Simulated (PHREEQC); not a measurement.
Dissolve 0.035 mol SrCl2, 0.0084 mol Na2SO4 and 0.14 mol NaCl per kg of water at 25 °C. Closed to the air; pH follows from the charge balance.

Model: ion-association model, wateq4f.dat, run in PHREEQC.

```
quantity                          before     after
-------------------------------  -------  --------
pH                                  6.99      2.60
ionic strength (mol/kgw)           0.259     0.286
SO4-2 (mol/kgw)                  0.00498    0.0102
NaSO4- (mol/kgw)                 0.00103   0.00180
HSO4- (mol/kgw)                  1.85e-8  0.000894
SI of Halite (NaCl)                -3.36     -3.43
SI of Mirabilite (Na2SO4:10H2O)    -3.68     -3.50
```

Q: Name the change that produced these shifts.
A. Na2SO4 replaced by Fe2(SO4)3 at the same molality
B. NaCl replaced by NaNO3 at the same molality
C. SrCl2 left out
D. 0.002 mol/kgw CO2 added
E. temperature from 25 to 40 °C

A: A, Na2SO4 replaced by Fe2(SO4)3 at the same molality

No solid was allowed to form. Some of these states are supersaturated (in Celestite, Jarosite-Na, for instance).
